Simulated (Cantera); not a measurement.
Cantera run:

```python
import numpy as np
import cantera as ct

gas_names = """
    CL CL2 H HCL H2 N NH NH2 NH3 N2 N2H2 N2H4 Ti TiCL TiCL2 TiCL3 TiCL4
""".split()
cond_names = """
    NH4CL(a) NH4CL(b) Ti(a) Ti(b) Ti(L) TiCL2(s) TiCL3(s) TiCL4(L) TiN(s) TiN(L)
""".split()


# ... load() reads the species with a 1 bar reference pressure and builds the phases ...
atoms = {
    'TiN': {'Ti': 1, 'N': 1},
    'Cl2': {'CL': 2},
    'H2': {'H': 2},
}
top_T = {'TiCL2(s)': 1300, 'TiCL3(s)': 1000}  # K; cautious upper limits of use, not melting points


# ... equilibrate(T, P, feed) seeds the gas with the atoms and calls Mixture.equilibrate('TP', solver="vcs", rtol=1e-11, max_steps=5000) ...
results = []
T = 1023  # K
P = 270  # Pa
for m in [0.99, 1.1, 1.3, 1.5, 1.7, 2, 2.2, 2.6, 2.9, 3.4, 3.9, 4.4]:
    feed = {'TiN': 1, 'Cl2': m, 'H2': 0.48}  # mol
    mix = equilibrate(T, P, feed)
    results.append((T, P, feed, dict(zip(mix.species_names, mix.species_moles))))

top = {s: max(r[3][s] / sum(r[3][g] for g in gas_names) for r in results) for s in gas_names}
cols = sorted((s for s in top if top[s] > 1e-06), key=lambda s: -top[s])[:5]
seen = [c for c in cond_names if any(r[3].get(c, 0) > 1e-12 for r in results)]
print("log10 of partial pressures in bar; condensed amounts in mol")
print(f"{'n(Cl2)':>10s}" + "".join(f"{s[:9]:>10s}" for s in cols + seen))
for T, P, feed, n in results:
    ng = sum(n[g] for g in gas_names)
    print(f"{feed['Cl2']:10.4g}" + "".join(f"{np.log10(max(n[s] / ng * P / 1e5, 1e-99)):10.3f}" for s in cols)
          + "".join(f"{n.get(c, 0):10.4g}" for c in seen))
```

Output:

```
log10 of partial pressures in bar; condensed amounts in mol
    n(Cl2)       HCL       CL2     TiCL4        N2        H2    TiN(s)
      0.99    -2.892   -12.638    -3.166    -3.449    -3.454    0.6565
       1.1    -2.906   -12.613    -3.134    -3.417    -3.506    0.6059
       1.3    -2.933   -12.578    -3.086    -3.371    -3.594    0.5125
       1.5    -2.958   -12.551    -3.050    -3.335    -3.673    0.4179
       1.7    -2.984   -12.529    -3.021    -3.306    -3.745    0.3222
         2    -3.019   -12.504    -2.987    -3.273    -3.842    0.1773
       2.2    -3.042   -12.491    -2.969    -3.255    -3.900   0.08006
       2.6    -2.998    -3.912    -2.981    -3.282   -12.392         0
       2.9    -3.047    -3.412    -3.029    -3.330   -12.989         0
       3.4    -3.116    -3.139    -3.099    -3.400   -13.401         0
       3.9    -3.177    -3.010    -3.159    -3.460   -13.650         0
       4.4    -3.229    -2.932    -3.212    -3.513   -13.834         0
```

Method: chemical equilibrium by Gibbs-energy minimisation in Cantera with the NASA 1993 tables (ideal gas, pure condensed phases). TiN: taken at fixed stoichiometry.
